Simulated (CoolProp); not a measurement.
A single-stage vapour-compression cycle with the fluid: evaporating at 218.15 K (dew point), condensing at 269.15 K (bubble point), superheat 10 K, subcooling 8 K, compressor efficiency 0.6, no pressure losses. The same conditions are run with several fluids, on thermodynamics alone (safety and materials aside).

Model: reference Helmholtz-energy equation of state of each fluid (fluoroethane (R161): Wu 2012; R13: Platzer 1990; hydrogen chloride: Thol 2018; R1234yf: Lemmon 2022; R143a: Lemmon and Jacobsen 2000), in CoolProp. The equations of Platzer and Polt are older, rougher fits.

```csv
fluid,cooling COP,pressure ratio,discharge temperature (K),refrigerating effect (kJ/kg),volumetric capacity (kJ/m³)
fluoroethane (R161),2.18,9.05,367.5,368,400
R13,1.97,5.17,320.9,97.3,2010
hydrogen chloride,1.95,5.41,447.7,341,3020
R1234yf,2.19,9.75,313.3,149,257
R143a,2.17,7.90,327.9,181,573
```
